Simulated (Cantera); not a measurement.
A freely propagating, adiabatic, planar premixed flame of 8.64 % C2H6, 15.6 % O2, 75.8 % N2, unburnt at 650 K and 100000 Pa; mixture-averaged transport, grid criteria slope 0.08 and curve 0.16, no radiation.

Detailed kinetics in Cantera: GRI-Mech 3.0 (53 species, 325 reactions). Burning velocities carry a grid error of a few per cent, more on coarse grids.

x: mole fraction of selected species; z is measured from the peak of heat release.

```json
[
 {"z (mm)": "-3.26", "T (K)": "652", "u (m/s)": "0.290", "x C2H6": "0.0857", "x O2": "0.154", "x CH4": "2.32e-5", "x CH2O": "1.33e-6", "x H2O2": "9.59e-7", "x O": "<1e-8"},
 {"z (mm)": "-2.17", "T (K)": "657", "u (m/s)": "0.295", "x C2H6": "0.0849", "x O2": "0.152", "x CH4": "9.77e-5", "x CH2O": "6.96e-6", "x H2O2": "4.35e-6", "x O": "<1e-8"},
 {"z (mm)": "-1.63", "T (K)": "675", "u (m/s)": "0.305", "x C2H6": "0.0836", "x O2": "0.149", "x CH4": "0.000317", "x CH2O": "3.09e-5", "x H2O2": "1.55e-5", "x O": "<1e-8"},
 {"z (mm)": "-1.09", "T (K)": "749", "u (m/s)": "0.345", "x C2H6": "0.0789", "x O2": "0.139", "x CH4": "0.00125", "x CH2O": "0.000180", "x H2O2": "6.80e-5", "x O": "<1e-8"},
 {"z (mm)": "-0.543", "T (K)": "1018", "u (m/s)": "0.488", "x C2H6": "0.0558", "x O2": "0.104", "x CH4": "0.00484", "x CH2O": "0.00104", "x H2O2": "0.000250", "x O": "1.51e-8"},
 {"z (mm)": "-0.272", "T (K)": "1276", "u (m/s)": "0.629", "x C2H6": "0.0258", "x O2": "0.0673", "x CH4": "0.00865", "x CH2O": "0.00182", "x H2O2": "0.000142", "x O": "2.54e-6"},
 {"z (mm)": "0", "T (K)": "1530", "u (m/s)": "0.774", "x C2H6": "0.00341", "x O2": "0.0311", "x CH4": "0.0110", "x CH2O": "0.000665", "x H2O2": "3.01e-6", "x O": "1.59e-5"},
 {"z (mm)": "0.272", "T (K)": "1669", "u (m/s)": "0.852", "x C2H6": "0.000265", "x O2": "0.0127", "x CH4": "0.00891", "x CH2O": "0.000120", "x H2O2": "2.50e-7", "x O": "1.19e-5"},
 {"z (mm)": "0.543", "T (K)": "1730", "u (m/s)": "0.884", "x C2H6": "8.01e-5", "x O2": "0.00579", "x CH4": "0.00724", "x CH2O": "4.27e-5", "x H2O2": "7.61e-8", "x O": "5.23e-6"},
 {"z (mm)": "1.09", "T (K)": "1771", "u (m/s)": "0.906", "x C2H6": "2.48e-5", "x O2": "0.00174", "x CH4": "0.00608", "x CH2O": "1.34e-5", "x H2O2": "1.66e-8", "x O": "1.08e-6"},
 {"z (mm)": "2.17", "T (K)": "1787", "u (m/s)": "0.914", "x C2H6": "…", "x O2": "…", "x CH4": "0.00559", "x CH2O": "…", "x H2O2": "<1e-8", "x O": "…"},
 {"z (mm)": "4.35", "T (K)": "1791", "u (m/s)": "0.917", "x C2H6": "2.57e-6", "x O2": "6.36e-5", "x CH4": "0.00525", "x CH2O": "2.09e-6", "x H2O2": "<1e-8", "x O": "1.74e-8"},
 {"z (mm)": "8.69", "T (K)": "1791", "u (m/s)": "0.917", "x C2H6": "…", "x O2": "…", "x CH4": "…", "x CH2O": "…", "x H2O2": "<1e-8", "x O": "<1e-8"}
]
```

What belongs in the gaps?


- 2.17, x C2H6: 6.70e-6
- 2.17, x O2: 0.000389
- 2.17, x CH2O: 4.32e-6
- 2.17, x O: 1.32e-7
- 8.69, x C2H6: 1.74e-6
- 8.69, x O2: 7.38e-6
- 8.69, x CH4: 0.00483
- 8.69, x CH2O: 1.57e-6
